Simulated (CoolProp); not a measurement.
The fluid at 293.15 K and 0.208 MPa flows at 23 m/s in a round tube of 50 mm bore and 1.5 µm roughness, fully developed (64/Re and Nu = 3.66 if laminar; Colebrook and Gnielinski if turbulent). The same conditions are run with several fluids, on thermodynamics alone (safety and materials aside).

Model: reference Helmholtz-energy equation of state of each fluid (dry air: Lemmon 2000; CF4 (R14): Platzer 1990; R1234yf: Lemmon 2022; R143a: Lemmon and Jacobsen 2000; ethane: Bücker 2006), in CoolProp. The equations of Platzer and Polt are older, rougher fits. Blends and air are pseudo-pure fits.

Q: Rank dry air, CF4 (R14), R1234yf, R143a, ethane by Reynolds number, highest first.

A: R1234yf (966000), R143a (783000), CF4 (R14) (511000), ethane (325000), dry air (156000)

| fluid | Darcy friction factor | pressure drop (Pa/m) | heat-transfer coefficient (W/(m² K)) | mass flow (kg/h) |
|---|---|---|---|---|
| dry air | 0.0166 | 218 | 134 | 402 |
| CF4 (R14) | 0.0135 | 542 | 223 | 1230 |
| R1234yf | 0.0123 | 668 | 352 | 1660 |
| R143a | 0.0127 | 501 | 289 | 1210 |
| ethane | 0.0146 | 201 | 207 | 424 |

Transport values come from each fluid's own correlations; those of CF4 (R14), R1234yf, R143a are estimates that may be off by 10 % or more.
